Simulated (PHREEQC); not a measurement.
PHREEQC input (ion-association model, wateq4f.dat):

```
SOLUTION 1
  temp 25
  units mol/kgw
  pH 7 charge
  S(6) 0.2112
  Fe(2) 0.0012
  Br 0.0022
  Na 0.0022
END
```

Output:

```
Initial solution 1.

-----------------------------Solution composition------------------------------

	Elements           Molality       Moles

	Br                2.200e-03   2.200e-03
	Fe(2)             1.200e-03   1.200e-03
	Na                2.200e-03   2.200e-03
	S(6)              2.112e-01   2.112e-01

----------------------------Description of solution----------------------------

                                       pH  =   0.731      Charge balance
                                       pe  =   4.000
                        Activity of water  =   0.992
                 Ionic strength (mol/kgw)  =   2.682e-01
                       Mass of water (kg)  =   1.000e+00
                 Total alkalinity (eq/kg)  =  -4.200e-01
                       Temperature (°C)  =  25.00
                  Electrical balance (eq)  =  -3.140e-11
 Percent error, 100*(Cat-|An|)/(Cat+|An|)  =  -0.00
                               Iterations  =   9
                                  Total H  = 1.114324e+02
                                  Total O  = 5.635102e+01

----------------------------Distribution of species----------------------------

                                               Log       Log       Log    mole V
   Species          Molality    Activity  Molality  Activity     Gamma  cm³/mol

   H+              2.365e-01   1.860e-01    -0.626    -0.731    -0.104      0.00
   OH-             7.820e-14   5.342e-14   -13.107   -13.272    -0.166     (0)
   H2O             5.551e+01   9.923e-01     1.744    -0.003     0.000     18.07
Br            2.200e-03
   Br-             2.200e-03   1.620e-03    -2.658    -2.791    -0.133     (0)
Fe(2)         1.200e-03
   Fe+2            6.013e-04   1.804e-04    -3.221    -3.744    -0.523     (0)
   FeHSO4+         3.823e-04   2.815e-04    -3.418    -3.551    -0.133     (0)
   FeSO4           2.165e-04   2.302e-04    -3.665    -3.638     0.027     (0)
   FeOH+           4.228e-13   3.044e-13   -12.374   -12.517    -0.143     (0)
   Fe(OH)2         1.300e-23   1.382e-23   -22.886   -22.859     0.027     (0)
   Fe(OH)3-        3.807e-33   2.741e-33   -32.419   -32.562    -0.143     (0)
H(0)          4.604e-13
   H2              2.302e-13   2.448e-13   -12.638   -12.611     0.027     (0)
Na            2.200e-03
   Na+             2.124e-03   1.549e-03    -2.673    -2.810    -0.137     (0)
   NaSO4-          7.649e-05   5.571e-05    -4.116    -4.254    -0.138     (0)
O(0)          0.000e+00
   O2              0.000e+00   0.000e+00   -67.191   -67.164     0.027     (0)
S(6)          2.112e-01
   HSO4-           1.831e-01   1.298e-01    -0.737    -0.887    -0.150     (0)
   SO4-2           2.739e-02   7.177e-03    -1.562    -2.144    -0.582     (0)
   FeHSO4+         3.823e-04   2.815e-04    -3.418    -3.551    -0.133     (0)
   FeSO4           2.165e-04   2.302e-04    -3.665    -3.638     0.027     (0)
   NaSO4-          7.649e-05   5.571e-05    -4.116    -4.254    -0.138     (0)

------------------------------Saturation indices-------------------------------

  Phase               SI** log IAP   log K(298 K,   1 atm)

  H2(g)            -9.46    -12.61   -3.15  H2
  H2O(g)           -1.51     -0.00    1.51  H2O
  Melanterite      -3.70     -5.91   -2.21  FeSO4:7H2O
  Mirabilite       -6.68     -7.80   -1.11  Na2SO4:10H2O
  O2(g)           -64.27    -67.16   -2.89  O2
  Thenardite       -7.59     -7.76   -0.18  Na2SO4

**For a gas, SI = log10(fugacity). Fugacity = pressure * phi / 1 atm.
  For ideal gases, phi = 1.
```

Precipitation was switched off in this run. Rows of some solids may be left out of the saturation table. The pe isn't typed and stays at its default of 4, so the indices of metals, sulfur and redox gases mean little.
